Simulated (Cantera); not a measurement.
Input: 1 mol SiC, 0.016 mol CO2, 3.9 mol N2, equilibrated at 1750 K.

Equilibrium computed with Cantera from the NASA thermochemical tables; the gas is ideal and each condensed phase is pure. Candidate condensed phases: C, Si, SiC, SiO2, Si2N2O, Si3N4; 34 gas species. Mutual solubility and eutectic melting of coexisting phases are not modelled. Kinetics and transport are ignored.

Question: Which condensed phases are stable at each of these points (P (Pa)): 0.100, 0.600, 3.60, 22, 130, 770, 4600, 28000, 170000, 1000000?

Answer: 
```json
[
 {"P (Pa)": "0.100", "condensed phases": "C(graphite) + SiC(s)", "Si condensed (%)": "88.1"},
 {"P (Pa)": "0.600", "condensed phases": "C(graphite) + SiC(s)", "Si condensed (%)": "98.0"},
 {"P (Pa)": "3.60", "condensed phases": "SiC(s)", "Si condensed (%)": "98.6"},
 {"P (Pa)": "22", "condensed phases": "SiC(s)", "Si condensed (%)": "99.0"},
 {"P (Pa)": "130", "condensed phases": "SiC(s)", "Si condensed (%)": "99.2"},
 {"P (Pa)": "770", "condensed phases": "SiC(s)", "Si condensed (%)": "99.2"},
 {"P (Pa)": "4600", "condensed phases": "SiC(s) + Si2N2O(s)", "Si condensed (%)": "99.3"},
 {"P (Pa)": "28000", "condensed phases": "SiC(s) + Si2N2O(s)", "Si condensed (%)": "99.9"},
 {"P (Pa)": "170000", "condensed phases": "C(graphite) + Si2N2O(s) + Si3N4(s)", "Si condensed (%)": "100.0"},
 {"P (Pa)": "1000000", "condensed phases": "C(graphite) + Si2N2O(s) + Si3N4(s)", "Si condensed (%)": "100.0"}
]
```

From 0.000750 Torr to 0.00450 Torr the condensed part is C(graphite) + SiC(s). From 0.0270 Torr to 5.78 Torr the condensed part is SiC(s). From 34.5 Torr to 210 Torr the condensed part is SiC(s) + Si2N2O(s). From 1280 Torr to 7500 Torr the condensed part is C(graphite) + Si2N2O(s) + Si3N4(s).
